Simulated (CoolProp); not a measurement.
CF3OCH3 (HFE-143m) along the isotherm 420 K: fugacity coefficient from the reference equation and from simpler models built on Tc = 377.9 K, pc = 3645 kPa, ω = 0.289; each cubic takes its own stable root.

Computed with CoolProp (reference Helmholtz-energy equation of state, Akasaka 2012).

```tsv
p (kPa)	phase	reference
228	gas	0.9842
456	gas	0.9686
683	gas	0.9532
911	gas	0.9378
1140	gas	0.9225
1370	gas	0.9073
1590	gas	0.8928
1820	gas	0.8778
```

**Question.** How far does each simpler model (van der Waals, Redlich-Kwong, Soave-Redlich-Kwong, Peng-Robinson) lie from the reference over these 8 states: mean and median of the absolute difference, and the worst?

**Answer.** 
- van der Waals: mean 0.6 %, median 0.6 %, worst +1.0 % at 420 K and 1820 kPa
- Redlich-Kwong: mean 0.1 %, median 0.1 %, worst +0.1 % at 420 K and 1820 kPa
- Soave-Redlich-Kwong: mean 0.5 %, median 0.5 %, worst +1.0 % at 420 K and 1820 kPa
- Peng-Robinson: mean 0.4 %, median 0.4 %, worst -0.7 % at 420 K and 1820 kPa
